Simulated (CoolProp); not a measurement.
A single-stage vapour-compression cycle with the fluid: evaporating at 297.15 K (dew point), condensing at 365.15 K (bubble point), superheat 0 K, subcooling 0 K, compressor efficiency 0.9, no pressure losses. The same conditions are run with several fluids, on thermodynamics alone (safety and materials aside).

Computed with CoolProp (reference Helmholtz-energy equation of state of each fluid (R141b: Lemmon 2006; R1224YDZ: Akasaka 2023; R21: Platzer 1990; R245ca: Zhou 2016; CF3OCH3 (HFE-143m): Akasaka 2012)). The equations of Platzer and Polt are older, rougher fits.

Q: Rank R141b, R1224YDZ, R21, R245ca, CF3OCH3 (HFE-143m) by cooling COP, highest first.

A: R21 (3.03), R141b (2.97), R245ca (2.58), R1224YDZ (2.45), CF3OCH3 (HFE-143m) (1.77)

```json
[
 {"fluid": "R141b", "pressure ratio": "7.45", "discharge temperature (K)": "368.0", "refrigerating effect (kJ/kg)": "144", "volumetric capacity (kJ/m³)": "534"},
 {"fluid": "R1224YDZ", "pressure ratio": "6.83", "discharge temperature (K)": "365.1", "refrigerating effect (kJ/kg)": "81.1", "volumetric capacity (kJ/m³)": "738"},
 {"fluid": "R21", "pressure ratio": "6.37", "discharge temperature (K)": "393.9", "refrigerating effect (kJ/kg)": "156", "volumetric capacity (kJ/m³)": "1210"},
 {"fluid": "R245ca", "pressure ratio": "7.99", "discharge temperature (K)": "365.2", "refrigerating effect (kJ/kg)": "107", "volumetric capacity (kJ/m³)": "580"},
 {"fluid": "CF3OCH3 (HFE-143m)", "pressure ratio": "5.08", "discharge temperature (K)": "370.6", "refrigerating effect (kJ/kg)": "63.3", "volumetric capacity (kJ/m³)": "1690"}
]
```

The compression ends wet for: R1224YDZ; R245ca.
